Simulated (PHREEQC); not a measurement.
PHREEQC input (ion-association model, wateq4f.dat):

```
SOLUTION 1
  temp 25
  units mol/kgw
  pH 7 charge
  F 0.4532
  N(-3) 0.22
  Si 0.001
END
```

Output (species under 1e-10 mol/kgw left out):

```
Initial solution 1.

-----------------------------Solution composition------------------------------

	Elements           Molality       Moles

	F                 4.532e-01   4.532e-01
	N(-3)             2.200e-01   2.200e-01
	Si                1.000e-03   1.000e-03

----------------------------Description of solution----------------------------

                                       pH  =   3.168      Charge balance
                                       pe  =   4.000
                        Activity of water  =   0.990
                 Ionic strength (mol/kgw)  =   2.219e-01
                       Mass of water (kg)  =   1.000e+00
                 Total alkalinity (eq/kg)  =  -2.332e-01
                       Temperature (°C)  =  25.00
                  Electrical balance (eq)  =  -1.195e-11
 Percent error, 100*(Cat-|An|)/(Cat+|An|)  =  -0.00
                               Iterations  =  17
                                  Total H  = 1.121216e+02
                                  Total O  = 5.550622e+01

----------------------------Distribution of species----------------------------

                                               Log       Log       Log    mole V
   Species          Molality    Activity  Molality  Activity     Gamma  cm³/mol

   H+              8.554e-04   6.788e-04    -3.068    -3.168    -0.100      0.00
   H2O             5.551e+01   9.902e-01     1.744    -0.004     0.000     18.07
F             4.532e-01
   F-              1.541e-01   1.076e-01    -0.812    -0.968    -0.156     (0)
   HF              1.041e-01   1.096e-01    -0.982    -0.960     0.022     (0)
   HF2-            6.478e-02   4.525e-02    -1.189    -1.344    -0.156     (0)
   H2F2            2.973e-02   3.129e-02    -1.527    -1.505     0.022     (0)
   SiF6-2          1.000e-03   2.872e-04    -3.000    -3.542    -0.542     (0)
N(-3)         2.200e-01
   NH4+            2.200e-01   1.633e-01    -0.658    -0.787    -0.129     (0)
   NH3             1.371e-07   1.371e-07    -6.863    -6.863     0.000     (0)
Si            1.000e-03
   SiF6-2          1.000e-03   2.872e-04    -3.000    -3.542    -0.542     (0)

------------------------------Saturation indices-------------------------------

  Phase               SI** log IAP   log K(298 K,   1 atm)

  Chalcedony      -11.70    -15.25   -3.55  SiO2
  Cristobalite    -11.66    -15.25   -3.59  SiO2
  H2(g)           -14.34    -17.49   -3.15  H2
  H2O(g)           -1.51     -0.00    1.51  H2O
  NH3(g)           -8.63     -6.86    1.77  NH3
  O2(g)           -54.52    -57.42   -2.89  O2
  Quartz          -11.27    -15.25   -3.98  SiO2
  Silicagel       -12.23    -15.25   -3.02  SiO2
  SiO2(a)         -12.54    -15.25   -2.71  SiO2

**For a gas, SI = log10(fugacity). Fugacity = pressure * phi / 1 atm.
  For ideal gases, phi = 1.
```

No solid was allowed to form. wateq4f.dat counts part of the HF as a dimer, H2F2, which phreeqc.dat doesn't know; its constant is uncertain. SiF6-2 is the database's only silicon fluoride. Rows of some solids may be left out of the saturation table. The pe isn't typed and stays at its default of 4, so the indices of metals, sulfur and redox gases mean little.
